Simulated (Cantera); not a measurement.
Cantera with NASA thermochemical tables; ideal gases at 1 bar, condensed phases pure. Values are per mole of reaction as written; species without (g) are pure solids or liquids, kept so even where they would boil at 1 bar.

Problem. Between 300 and 1475 K, where is each reaction favourable under standard conditions?
- CH3Cl(g) + 2 FeCl2 ⇌ 2 Fe + CHCl3(g) + 2 HCl(g)

Solution. 
- CH3Cl(g) + 2 FeCl2 ⇌ 2 Fe + CHCl3(g) + 2 HCl(g): ΔG° is 402 kJ at 300 K and 174 kJ at 1475 K; it stays positive (K < 1). ΔH° is 362 kJ and ΔS° 128 J/K at 1475 K.
